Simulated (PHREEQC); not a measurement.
PHREEQC input (ion-association model, wateq4f.dat):

```
SOLUTION 1
  temp 35
  units mol/kgw
  pH 7 charge
  F 0.18468
  Si 0.00078
  N(-3) 0.00156
  B 0.13
  S(6) 0.099
END
```

Output (species under 1e-08 mol/kgw left out):

```
Initial solution 1.

-----------------------------Solution composition------------------------------

	Elements           Molality       Moles

	B                 1.300e-01   1.300e-01
	F                 1.847e-01   1.847e-01
	N(-3)             1.560e-03   1.560e-03
	S(6)              9.900e-02   9.900e-02
	Si                7.800e-04   7.800e-04

----------------------------Description of solution----------------------------

                                       pH  =   0.901      Charge balance
                                       pe  =   4.000
                        Activity of water  =   0.993
                 Ionic strength (mol/kgw)  =   1.720e-01
                       Mass of water (kg)  =   1.000e+00
                 Total alkalinity (eq/kg)  =  -3.811e-01
                       Temperature (°C)  =  35.00
                  Electrical balance (eq)  =  -1.265e-16
 Percent error, 100*(Cat-|An|)/(Cat+|An|)  =  -0.00
                               Iterations  =  14
                                  Total H  = 1.115287e+02
                                  Total O  = 5.616322e+01

----------------------------Distribution of species----------------------------

                                               Log       Log       Log    mole V
   Species          Molality    Activity  Molality  Activity     Gamma  cm³/mol

   H+              1.567e-01   1.255e-01    -0.805    -0.901    -0.096      0.00
   H2O             5.551e+01   9.933e-01     1.744    -0.003     0.000     18.12
B             1.300e-01
   H3BO3           8.493e-02   8.836e-02    -1.071    -1.054     0.017     (0)
   BF4-            4.170e-02   2.882e-02    -1.380    -1.540    -0.160     (0)
   BF3OH-          2.636e-03   1.822e-03    -2.579    -2.739    -0.160     (0)
   BF2(OH)2-       7.296e-04   5.043e-04    -3.137    -3.297    -0.160     (0)
   BF(OH)3-        1.754e-06   1.212e-06    -5.756    -5.916    -0.160     (0)
F             1.847e-01
   BF4-            4.170e-02   2.882e-02    -1.380    -1.540    -0.160     (0)
   HF              6.766e-03   7.040e-03    -2.170    -2.152     0.017     (0)
   BF3OH-          2.636e-03   1.822e-03    -2.579    -2.739    -0.160     (0)
   BF2(OH)2-       7.296e-04   5.043e-04    -3.137    -3.297    -0.160     (0)
   SiF6-2          2.552e-04   7.865e-05    -3.593    -4.104    -0.511     (0)
   H2F2            8.597e-05   8.945e-05    -4.066    -4.048     0.017     (0)
   F-              4.353e-05   3.113e-05    -4.361    -4.507    -0.146     (0)
   BF(OH)3-        1.754e-06   1.212e-06    -5.756    -5.916    -0.160     (0)
   HF2-            1.255e-06   8.979e-07    -5.901    -6.047    -0.146     (0)
N(-3)         1.560e-03
   NH4+            1.481e-03   1.110e-03    -2.829    -2.955    -0.125     (0)
   NH4SO4-         7.878e-05   5.869e-05    -4.104    -4.231    -0.128     (0)
S(6)          9.900e-02
   HSO4-           8.538e-02   6.283e-02    -1.069    -1.202    -0.133     (0)
   SO4-2           1.354e-02   4.106e-03    -1.868    -2.387    -0.518     (0)
   NH4SO4-         7.878e-05   5.869e-05    -4.104    -4.231    -0.128     (0)
Si            7.800e-04
   H4SiO4          5.248e-04   5.460e-04    -3.280    -3.263     0.017     (0)
   SiF6-2          2.552e-04   7.865e-05    -3.593    -4.104    -0.511     (0)

------------------------------Saturation indices-------------------------------

  Phase               SI** log IAP   log K(308 K,   1 atm)

  Chalcedony        0.18     -3.26   -3.44  SiO2
  Cristobalite      0.20     -3.26   -3.46  SiO2
  H2(g)            -9.80    -12.99   -3.19  H2
  H2O(g)           -1.26     -0.00    1.26  H2O
  NH3(g)          -12.58    -11.00    1.58  NH3
  O2(g)           -60.32    -63.27   -2.96  O2
  Quartz            0.58     -3.26   -3.84  SiO2
  Silicagel        -0.34     -3.26   -2.91  SiO2
  SiO2(a)          -0.62     -3.26   -2.63  SiO2

**For a gas, SI = log10(fugacity). Fugacity = pressure * phi / 1 atm.
  For ideal gases, phi = 1.
```

Precipitation was switched off in this run. Saturation is exceeded, for instance for Quartz (slow to form), Chalcedony (slow to form); the values hold only as long as no solid forms. Species that the database lacks are ignored. SiF6-2 is the database's only silicon fluoride. Real BF4- forms and hydrolyses slowly; the run takes it at equilibrium. Rows of some solids may be left out of the saturation table. The pe isn't typed and stays at its default of 4, so the indices of metals, sulfur and redox gases mean little. Solids whose constants lack an enthalpy keep their 25 °C log K in the table.
